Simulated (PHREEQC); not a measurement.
2 g of hydrous ferric oxide (600 m²/g; 0.2 weak and 0.005 strong sites per Fe, Dzombak-Morel constants, diffuse double layer) in 1 kg of water with 0.001 mol/kgw of an inert sodium salt and 0.0078 mol/kgw NaAsO2 and 2.3e-05 mol/kgw PbCl2, at 25 °C; the pH is set by adding NaOH or the inert anion's acid. No oxygen is let in. The system is closed to CO2. Nothing may precipitate in this run.

The series has 13 steps of pH, from 3 to 9.

Equilibrium calculation in PHREEQC: ion-association model, wateq4f.dat.

Task: Near which pH is half of the Pb sorbed, and on which side is more sorbed?

Result: Near pH 3.4, with more sorbed at higher pH.

Task: At which pH does the surface charge pass through zero?

Result: Near pH 8.5.

Species that the database lacks are ignored. The oxide is taken as insoluble; below pH 4 it would dissolve.
